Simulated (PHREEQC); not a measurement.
PHREEQC input (Pitzer model, pitzer.dat):

```
SOLUTION 1
  temp 25
  pressure 300
  units mol/kgw
  pH 7 charge
  Br 3.4
  Li 3.4
  B 0.013
  Cl 0.138
  Mg 0.069
END
```

Output:

```
Initial solution 1.

-----------------------------Solution composition------------------------------

	Elements           Molality       Moles

	B                 1.300e-02   1.300e-02
	Br                3.400e+00   3.400e+00
	Cl                1.380e-01   1.380e-01
	Li                3.400e+00   3.400e+00
	Mg                6.900e-02   6.900e-02

----------------------------Description of solution----------------------------

                                       pH  =   4.505      Charge balance
                                       pe  =   4.000
    Specific Conductance (µS/cm,  25°C)  = 173748
                        Density (g/cm³)  =   1.20243
                               Volume (L)  =   1.08335
                        Activity of water  =   0.829
                 Ionic strength (mol/kgw)  =   3.607e+00
                       Mass of water (kg)  =   1.000e+00
                 Total alkalinity (eq/kg)  =   4.737e-14
                       Temperature (°C)  =  25.00
                           Pressure (atm)  = 300.00
                  Electrical balance (eq)  =   6.969e-11
 Percent error, 100*(Cat-|An|)/(Cat+|An|)  =   0.00
                               Iterations  =  19
                         Gamma iterations  =   6
                      Osmotic coefficient  =   1.47978
                         Density of water  =   1.01026
                                  Total H  = 1.110514e+02
                                  Total O  = 5.554522e+01

----------------------------Distribution of species----------------------------

                                                    MacInnes  MacInnes
                                MacInnes       Log       Log       Log    mole V
   Species          Molality    Activity  Molality  Activity     Gamma  cm³/mol

   H+              6.182e-06   3.128e-05    -5.209    -4.505     0.704      0.00
   OH-             2.876e-09   3.237e-10    -8.541    -9.490    -0.949      2.48
   H2O             5.551e+01   8.293e-01     1.744    -0.081     0.000     17.83
B             1.300e-02
   B(OH)3          1.299e-02   1.332e-02    -1.886    -1.875     0.011     38.46
   MgB(OH)4+       3.208e-06   2.790e-06    -5.494    -5.554    -0.061     (0)
   B(OH)4-         2.896e-06   4.054e-07    -5.538    -6.392    -0.854     (0)
   B3O3(OH)4-      5.892e-08   8.635e-09    -7.230    -8.064    -0.834     (0)
   B4O5(OH)4-2     1.003e-11   1.414e-14   -10.999   -13.850    -2.851     (0)
Br            3.400e+00
   Br-             3.400e+00   2.299e+00     0.531     0.361    -0.170     26.28
Cl            1.380e-01
   Cl-             1.380e-01   7.958e-02    -0.860    -1.099    -0.239     19.73
Li            3.400e+00
   Li+             3.400e+00   1.294e+01     0.531     1.112     0.580      0.61
Mg            6.900e-02
   Mg+2            6.900e-02   3.368e-01    -1.161    -0.473     0.689    -16.71
   MgB(OH)4+       3.208e-06   2.790e-06    -5.494    -5.554    -0.061     (0)
   MgOH+           1.640e-08   1.405e-08    -7.785    -7.852    -0.067     (0)

------------------------------Saturation indices-------------------------------

  Phase               SI** log IAP   log K(298 K, 300 atm)

  Bischofite       -7.74     -3.16    4.58  MgCl2:6H2O
  Boric_acid,s     -1.64     -1.88   -0.23  B(OH)3
  Brucite          -8.77    -19.45  -10.69  Mg(OH)2
  H2O(g)           -1.49     -0.08    1.41  H2O
  MgCl2_2H2O      -17.08     -2.83   14.25  MgCl2:2H2O
  MgCl2_4H2O       -9.47     -3.00    6.48  MgCl2:4H2O

**For a gas, SI = log10(fugacity). Fugacity = pressure * phi / 1 atm.
  For ideal gases, phi = 1.
```

This is a speciation only: nothing precipitates in the calculation. In brines, pH and single-ion activities rest on the MacInnes convention. Under pressure, the constants of complexes without a molar volume in the database are unreliable. Rows of some solids may be left out of the saturation table. The pe isn't typed and stays at its default of 4, so the indices of metals, sulfur and redox gases mean little. Solids without a molar volume get a wrong pressure term in the table.
